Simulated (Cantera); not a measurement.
What does this Cantera script print?

```python
import numpy as np
import cantera as ct

gas = ct.Solution("gri30.yaml")


def delay(T, t_max=10):
    gas.TPX = T, 2700000, {'C2H4': 1, 'O2': 3.57, 'N2': 13.4}
    reactor = ct.IdealGasConstPressureReactor(gas, clone=False)
    net = ct.ReactorNet([reactor])
    net.rtol, net.atol = 1e-8, 1e-16
    while net.time < t_max:
        t_old, T_old = net.time, reactor.T
        net.step()
        if reactor.T > T + 400:  # ignition: a rise of 400 K
            return t_old + (T + 400 - T_old) / (reactor.T - T_old) * (net.time - t_old)
    return np.nan


taus = []
for T in [1323, 1398, 1473, 1548, 1623]:
    taus.append(delay(T))
    print(f"T0 = {T:6g} K   tau = {taus[-1]:.4e} s")

# d ln(tau) / d ln(k), from doubling and halving each rate constant
T, sens = 1398, []
for i in range(gas.n_reactions):
    gas.set_multiplier(2.0, i)
    up = delay(T)
    gas.set_multiplier(0.5, i)
    down = delay(T)
    gas.set_multiplier(1.0, i)
    sens.append((np.log(up / down) / np.log(4.0), gas.reaction(i).equation))
sens.sort(key=lambda x: -abs(x[0]))
print(f"sensitivities at {T} K")
for s, eq in sens[:10]:
    print(f"{s:8.3f}  {eq}")
```

Result:

```
T0 =   1323 K   tau = 8.8560e-05 s
T0 =   1398 K   tau = 2.3025e-05 s
T0 =   1473 K   tau = 7.0498e-06 s
T0 =   1548 K   tau = 2.9130e-06 s
T0 =   1623 K   tau = 1.6183e-06 s
sensitivities at 1398 K
  -1.153  H + O2 <=> O + OH
  -0.972  C2H3 + O2 <=> CH2CHO + O
   0.837  C2H3 + O2 <=> CH2O + HCO
   0.630  H + O2 + N2 <=> HO2 + N2
  -0.535  C2H4 + O <=> CH2CHO + H
   0.515  C2H4 + O <=> CH3 + HCO
  -0.310  C2H4 + H <=> C2H3 + H2
   0.283  C2H4 + H (+M) <=> C2H5 (+M)
  -0.247  C2H4 + CH3 <=> C2H3 + CH4
  -0.205  HCO + M <=> CO + H + M
```

Detailed kinetics in Cantera: GRI-Mech 3.0 (53 species, 325 reactions). GRI-Mech 3.0 was tuned for natural gas; its chemistry of ethylene as a main component is partial and can be far from experiment. The pressure lies above the range GRI-Mech 3.0 was tuned for (to about 10 atm).
